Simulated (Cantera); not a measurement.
**Reactions in the system N-O-V**

Standard-state values (1 bar) from the NASA 1993 polynomials, evaluated with Cantera. Values are per mole of reaction as written; species without (g) are pure solids or liquids, kept so even where they would boil at 1 bar. VN, VO: taken at fixed stoichiometry.

NO2(g) + 3 VO = VN + V2O5

```tsv
T (K)	ΔH° (kJ)	ΔS° (J/K)	ΔG° (kJ)	log10 K	condensed phases
1298	-436.2	-112.7	-290.0	11.67	VO(s), VN(s), V2O5(l)
1498	-437.6	-113.7	-267.3	9.32	VO(s), VN(s), V2O5(l)
1698	-440.7	-115.6	-244.4	7.52	VO(s), VN(s), V2O5(l)
1898	-445.3	-118.2	-221.1	6.08	VO(s), VN(s), V2O5(l)
2098	-613.2	-199.6	-194.4	4.84	VO(l), VN(s), V2O5(l)
```

4 N2O(g) + 2 VN = 2 VO2(g) + 5 N2(g)

```csv
T (K),ΔH° (kJ),ΔS° (J/K),ΔG° (kJ),log10 K
1298,-398.8,483.7,-1026.6,41.31
1498,-411.5,474.5,-1122.4,39.14
1698,-425.3,465.9,-1216.4,37.42
1898,-439.9,457.8,-1308.8,36.02
2098,-455.5,450.0,-1399.5,34.84
```

4 V + 5 NO2(g) = 5 N(g) + 2 V2O5

| T (K) | ΔH° (kJ) | ΔS° (J/K) | ΔG° (kJ) | log10 K |
|---|---|---|---|---|
| 1298 | -686.0 | -13.3 | -668.8 | 26.91 |
| 1498 | -671.5 | -2.9 | -667.2 | 23.27 |
| 1698 | -659.8 | 4.5 | -667.4 | 20.53 |
| 1898 | -650.8 | 9.6 | -668.9 | 18.41 |
| 2098 | -644.7 | 12.6 | -671.1 | 16.71 |
